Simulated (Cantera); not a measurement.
Thermal oxidation and active oxidation of silicon: Si + CO2 + N2

A closed system holds: 1 mol Si, 0.038 mol CO2, 270 mol N2.

Cantera equilibrium calculation (NASA polynomials, part measured and part estimated; ideal gas, pure solids and liquids). Candidate condensed phases: C, Si, SiC, SiO2, Si2N2O, Si3N4; 34 gas species. N2 is the only nitrogen source here; it is nearly inert below about 1500 K, so the nitride shown seldom forms there in practice. Mutual solubility and eutectic melting of coexisting phases are not modelled. The numbers say what is thermodynamically allowed, not how fast it happens.

### Question
Map the stable condensed phases over T = 1100, 1175, 1250, 1325, 1400, 1475, 1550, 1625, 1700, 1775, 1850, 1925 °C and P in Pa = 0.10, 1, 10, 100, 1000, 10000, 100000, 1000000.

### Answer
```
T in °C \ P in Pa
            0.10       1      10     100    1000   10000  100000 1000000
   1925        A       A       A       A       A       A       B       C
   1850        A       A       A       A       A       B       D       C
   1775        A       A       A       A       A       E       C       C
   1700        A       A       A       A       A       E       C       F
   1625        A       A       A       A       E       D       C       F
   1550        A       A       A       G       E       C       F       F
   1475        A       A       A       E       D       C       F       F
   1400        A       A       G       D       C       F       F       F
   1325        A       G       E       D       C       F       F       H
   1250        G       E       D       D       F       F       H       H
   1175        E       E       D       F       F       F       H       H
   1100        E       D       F       F       F       H       H       H
```
A: gas only; B: Si; C: Si3N4; D: SiC + Si3N4; E: Si + SiC; F: Si2N2O + Si3N4; G: SiC; H: C + Si2N2O + Si3N4.
